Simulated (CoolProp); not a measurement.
A single-stage vapour-compression cycle with CF3OCH3 (HFE-143m): evaporating at 267.15 K (dew point), condensing at 306.15 K (bubble point), superheat 8 K, subcooling 8 K, compressor efficiency 0.8, no pressure losses. Each further row changes one setting.

Computed with CoolProp (reference Helmholtz-energy equation of state, Akasaka 2012).

```csv
case,cooling COP,pressure ratio,discharge temperature (K),refrigerating effect (kJ/kg),volumetric capacity (kJ/m³)
as stated,4.86,3.50,321.4,166,1610
evaporating temperature 272.15 K,5.80,2.91,320.1,___,1950
condensing temperature 301.15 K,___,___,___,173,1680
subcooling 13 K,___,3.50,321.4,173,1680
superheat 18 K,4.89,3.50,331.6,___,1620
compressor efficiency 0.7,4.25,3.50,325.8,166,1610
```

Q: Complete the blanks.

A: 
- evaporating temperature 272.15 K, refrigerating effect (kJ/kg): 169
- condensing temperature 301.15 K, cooling COP: 5.72
- condensing temperature 301.15 K, pressure ratio: 3.04
- condensing temperature 301.15 K, discharge temperature (K): 315.9
- subcooling 13 K, cooling COP: 5.07
- superheat 18 K, refrigerating effect (kJ/kg): 175
